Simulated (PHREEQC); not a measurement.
PHREEQC input (ion-association model, wateq4f.dat):

```
SOLUTION_SPECIES
  PO4-3 + 3H+ = H3PO4  # constants of phreeqc.dat
    -log_k 21.721
    -delta_h -10.1 kJ
SOLUTION 1
  temp 30
  units mmol/kgw
  pH 7 charge
  S(6) 3.6
  Zn 3.6
  P 13
  Na 13
END
```

Output (species under 1e-10 mol/kgw left out):

```
Initial solution 1.

-----------------------------Solution composition------------------------------

	Elements           Molality       Moles

	Na                1.300e-02   1.300e-02
	P                 1.300e-02   1.300e-02
	S(6)              3.600e-03   3.600e-03
	Zn                3.600e-03   3.600e-03

----------------------------Description of solution----------------------------

                                       pH  =   4.685      Charge balance
                                       pe  =   4.000
                        Activity of water  =   0.999
                 Ionic strength (mol/kgw)  =   2.468e-02
                       Mass of water (kg)  =   1.000e+00
                 Total alkalinity (eq/kg)  =  -2.540e-12
                       Temperature (°C)  =  30.00
                  Electrical balance (eq)  =   7.583e-12
 Percent error, 100*(Cat-|An|)/(Cat+|An|)  =   0.00
                               Iterations  =   9
                                  Total H  = 1.110384e+02
                                  Total O  = 5.557262e+01

----------------------------Distribution of species----------------------------

                                               Log       Log       Log    mole V
   Species          Molality    Activity  Molality  Activity     Gamma  cm³/mol

   H+              2.345e-05   2.065e-05    -4.630    -4.685    -0.055      0.00
   OH-             8.199e-10   7.003e-10    -9.086    -9.155    -0.068     (0)
   H2O             5.551e+01   9.994e-01     1.744    -0.000     0.000     18.09
Na            1.300e-02
   Na+             1.290e-02   1.110e-02    -1.890    -1.955    -0.065     (0)
   NaSO4-          1.038e-04   8.971e-05    -3.984    -4.047    -0.063     (0)
   NaHPO4-         8.628e-07   7.460e-07    -6.064    -6.127    -0.063     (0)
P             1.300e-02
   H2PO4-          1.290e-02   1.115e-02    -1.889    -1.953    -0.063     (0)
   HPO4-2          6.228e-05   3.447e-05    -4.206    -4.463    -0.257     (0)
   H3PO4           3.576e-05   3.597e-05    -4.447    -4.444     0.002     (0)
   NaHPO4-         8.628e-07   7.460e-07    -6.064    -6.127    -0.063     (0)
S(6)          3.600e-03
   SO4-2           2.831e-03   1.563e-03    -2.548    -2.806    -0.258     (0)
   ZnSO4           6.330e-04   6.366e-04    -3.199    -3.196     0.002     (0)
   NaSO4-          1.038e-04   8.971e-05    -3.984    -4.047    -0.063     (0)
   Zn(SO4)2-2      1.431e-05   7.788e-06    -4.844    -5.109    -0.264     (0)
   HSO4-           4.080e-06   3.508e-06    -5.389    -5.455    -0.066     (0)
Zn            3.600e-03
   Zn+2            2.953e-03   1.673e-03    -2.530    -2.777    -0.247     (0)
   ZnSO4           6.330e-04   6.366e-04    -3.199    -3.196     0.002     (0)
   Zn(SO4)2-2      1.431e-05   7.788e-06    -4.844    -5.109    -0.264     (0)
   ZnOH+           1.501e-07   1.289e-07    -6.824    -6.890    -0.066     (0)

------------------------------Saturation indices-------------------------------

  Phase               SI** log IAP   log K(303 K,   1 atm)

  Bianchite        -3.82     -5.58   -1.77  ZnSO4:6H2O
  Goslarite        -3.66     -5.58   -1.92  ZnSO4:7H2O
  H2(g)           -17.37    -20.54   -3.17  H2
  H2O(g)           -1.38     -0.00    1.38  H2O
  Mirabilite       -5.83     -6.72   -0.88  Na2SO4:10H2O
  O2(g)           -46.78    -49.71   -2.93  O2
  Thenardite       -6.53     -6.72   -0.19  Na2SO4
  Zincite(c)       -4.28      6.59   10.88  ZnO
  Zincosite        -8.36     -5.58    2.78  ZnSO4
  Zn(OH)2-a        -5.86      6.59   12.45  Zn(OH)2
  Zn(OH)2-b        -5.16      6.59   11.75  Zn(OH)2
  Zn(OH)2-c        -5.61      6.59   12.20  Zn(OH)2
  Zn(OH)2-e        -4.91      6.59   11.50  Zn(OH)2
  Zn(OH)2-g        -5.12      6.59   11.71  Zn(OH)2
  Zn2(OH)2SO4      -6.49      1.01    7.50  Zn2(OH)2SO4
  Zn3(PO4)2:4w     -0.45    -32.49  -32.04  Zn3(PO4)2:4H2O
  Zn3O(SO4)2      -22.84     -4.57   18.27  ZnO:2ZnSO4
  Zn4(OH)6SO4     -14.20     14.20   28.40  Zn4(OH)6SO4
  ZnMetal         -36.09    -10.78   25.31  Zn
  ZnO(a)           -4.72      6.59   11.31  ZnO
  ZnSO4:H2O        -4.88     -5.58   -0.70  ZnSO4:H2O

**For a gas, SI = log10(fugacity). Fugacity = pressure * phi / 1 atm.
  For ideal gases, phi = 1.
```

No solid was allowed to form. H3PO4, which wateq4f.dat lacks, is added to it with the constant of phreeqc.dat. The database has no phosphate complexes of Zn. Rows of some solids may be left out of the saturation table. The pe isn't typed and stays at its default of 4, so the indices of metals, sulfur and redox gases mean little.
